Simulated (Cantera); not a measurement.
What does this Cantera script print?

```python
import numpy as np
import cantera as ct

gas_names = """
    NO
""".split()
cond_names = """
    VO(s) VO(L) V2O3(s) V2O3(L) VN(s)
""".split()


# ... load() reads the species with a 1 bar reference pressure and builds the phases ...
species = {s.name: s for s in load("nasa_gas.yaml", gas_names) + load("nasa_condensed.yaml", cond_names)}
# Each term lists the table entries of one substance; the one whose range holds T is used.
reactions = {
    '5 VO + NO(g) = 2 V2O3 + VN':
        [(-5, ['VO(s)', 'VO(L)']), (-1, ['NO']), (2, ['V2O3(s)', 'V2O3(L)']), (1, ['VN(s)'])],
}


def pick(names, T):
    return next(species[n] for n in names if species[n].thermo.min_temp <= T <= species[n].thermo.max_temp)


results = []
for label, terms in reactions.items():
    print(label)
    print("     T/K   dH/kJ  dS/(J/K)   dG/kJ   log10 K")
    for T in [300, 973, 1073, 1173, 1273, 1373, 1473, 1573, 1673, 1773, 1873, 1973]:
        used = [(nu, pick(names, T)) for nu, names in terms]
        dH = sum(nu * s.thermo.h(T) for nu, s in used) / 1e6
        dS = sum(nu * s.thermo.s(T) for nu, s in used) / 1e3
        dG = dH - T * dS / 1e3
        logK = -dG * 1e6 / (ct.gas_constant * T * np.log(10))
        results.append((label, T, dH, dS, dG, logK, [s.name for _, s in used]))
        print(f"{T:8g} {dH:8.1f} {dS:8.1f} {dG:8.1f} {logK:8.2f}")
```

Output:

```
5 VO + NO(g) = 2 V2O3 + VN
     T/K   dH/kJ  dS/(J/K)   dG/kJ   log10 K
     300   -587.1   -172.5   -535.4    93.21
     973   -587.2   -172.6   -419.3    22.51
    1073   -587.9   -173.3   -402.0    19.57
    1173   -588.8   -174.1   -384.6    17.13
    1273   -589.8   -174.9   -367.2    15.07
    1373   -590.9   -175.7   -349.6    13.30
    1473   -592.1   -176.5   -332.0    11.77
    1573   -593.3   -177.4   -314.3    10.44
    1673   -594.6   -178.1   -296.6     9.26
    1773   -595.9   -178.9   -278.7     8.21
    1873   -597.2   -179.6   -260.8     7.27
    1973   -598.5   -180.3   -242.8     6.43
```

Standard-state values (1 bar) from the NASA 1993 polynomials, evaluated with Cantera. VN, VO: taken at fixed stoichiometry. Condensed species are held in their standard states even where they would react or evaporate.
